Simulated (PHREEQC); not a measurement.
PHREEQC input (ion-association model, phreeqc.dat):

```
SOLUTION 1
  temp 25
  units mol/kgw
  pH 7 charge
  F 0.0096
  Na 0.0096
  Si 3.9e-07
  C(4) 1 CO2(g) -3.4
END
```

Output (species under 1e-08 mol/kgw left out):

```
Initial solution 1.

-----------------------------Solution composition------------------------------

	Elements           Molality       Moles

	C(4)              2.333e-05   2.333e-05  Equilibrium with CO2(g)
	F                 9.600e-03   9.600e-03
	Na                9.600e-03   9.600e-03
	Si                3.900e-07   3.900e-07

----------------------------Description of solution----------------------------

                                       pH  =   6.167      Charge balance
                                       pe  =   4.000
    Specific Conductance (µS/cm,  25°C)  = 934
                        Density (g/cm³)  =   0.99747
                               Volume (L)  =   1.00294
                        Activity of water  =   1.000
                 Ionic strength (mol/kgw)  =   9.558e-03
                       Mass of water (kg)  =   1.000e+00
                 Total alkalinity (eq/kg)  =  -1.617e-15
                       Total CO2 (mol/kg)  =   2.333e-05
                       Temperature (°C)  =  25.00
                  Electrical balance (eq)  =  -9.159e-15
 Percent error, 100*(Cat-|An|)/(Cat+|An|)  =  -0.00
                               Iterations  =  17
                                  Total H  = 1.110125e+02
                                  Total O  = 5.550627e+01

----------------------------Distribution of species----------------------------

                                               Log       Log       Log    mole V
   Species          Molality    Activity  Molality  Activity     Gamma  cm³/mol

   H+              7.434e-07   6.801e-07    -6.129    -6.167    -0.039      0.00
   OH-             1.650e-08   1.488e-08    -7.783    -7.827    -0.045     -4.04
   H2O             5.551e+01   9.997e-01     1.744    -0.000     0.000     18.07
C(4)          2.333e-05
   CO2             1.352e-05   1.355e-05    -4.869    -4.868     0.001     34.43
   HCO3-           9.767e-06   8.857e-06    -5.010    -5.053    -0.042     24.77
   NaHCO3          4.299e-08   4.308e-08    -7.367    -7.366     0.001      1.80
F             9.600e-03
   F-              9.548e-03   8.612e-03    -2.020    -2.065    -0.045     -1.25
   NaF             4.277e-05   4.287e-05    -4.369    -4.368     0.001      7.26
   HF              8.764e-06   8.783e-06    -5.057    -5.056     0.001     12.50
   HF2-            3.211e-07   2.902e-07    -6.493    -6.537    -0.044     22.12
Na            9.600e-03
   Na+             9.557e-03   8.650e-03    -2.020    -2.063    -0.043     -1.38
   NaF             4.277e-05   4.287e-05    -4.369    -4.368     0.001      7.26
   NaHCO3          4.299e-08   4.308e-08    -7.367    -7.366     0.001      1.80
Si            3.900e-07
   H4SiO4          3.899e-07   3.908e-07    -6.409    -6.408     0.001     52.08

------------------------------Saturation indices-------------------------------

  Phase               SI** log IAP   log K(298 K,   1 atm)

  Chalcedony       -2.86     -6.41   -3.55  SiO2
  CO2(g)           -3.40     -4.87   -1.47  CO2	 Pressure   0.0 atm, phi 1.000
  H2(g)           -20.38    -23.48   -3.10  H2
  H2O(g)           -1.50     -0.00    1.50  H2O
  O2(g)           -42.52    -45.41   -2.89  O2
  Quartz           -2.43     -6.41   -3.98  SiO2
  SiO2(a)          -3.70     -6.41   -2.71  SiO2

**For a gas, SI = log10(fugacity). Fugacity = pressure * phi / 1 atm.
  For ideal gases, phi = 1.
```

No solid was allowed to form. SiF6-2 is the database's only silicon fluoride. Rows of some solids may be left out of the saturation table. The pe isn't typed and stays at its default of 4, so the indices of metals, sulfur and redox gases mean little.
